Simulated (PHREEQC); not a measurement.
NaOH is added in steps, without added water, to 1 kg of water holding 0.0011 mol H2S and 1.6e-05 mol NaAsO2, at 20 °C. No oxygen is let in. The system is closed to CO2. No solid was allowed to form.

Base run: PHREEQC, ion-association model, wateq4f.dat. Each further column changes one thing. The table gives pH.

| NaOH added (mol) | base | diluted 100-fold with water | H2S from 0.0011 to 0.011 mol/kgw | temperature from 20 to 85 °C | solids may form |
|---|---|---|---|---|---|
| 0 | 5.01 | 6.02 | 4.51 | 4.78 | 5.01 |
| 0.0003281 | 6.65 | 10.66 | 5.49 | 6.17 | 6.65 |
| 0.0005906 | 7.09 | 10.92 | 5.75 | 6.61 | 7.09 |
| 0.0009187 | 7.78 | 11.11 | 5.96 | 7.28 | 7.78 |
| 0.001181 | 10.19 | 11.22 | 6.08 | 8.58 | 10.19 |
| 0.001509 | 10.77 | 11.32 | 6.19 | 9.14 | 10.77 |
| 0.001772 | 10.97 | 11.39 | 6.27 | 9.34 | 10.97 |
| 0.0021 | 11.14 | 11.47 | 6.36 | 9.50 | 11.14 |

The polysulfide entries of wateq4f.dat were taken out for this run. Constants without temperature data keep their 25 °C values here. Solids allowed in the column 'solids may form': Arsenolite, As2S3(am).
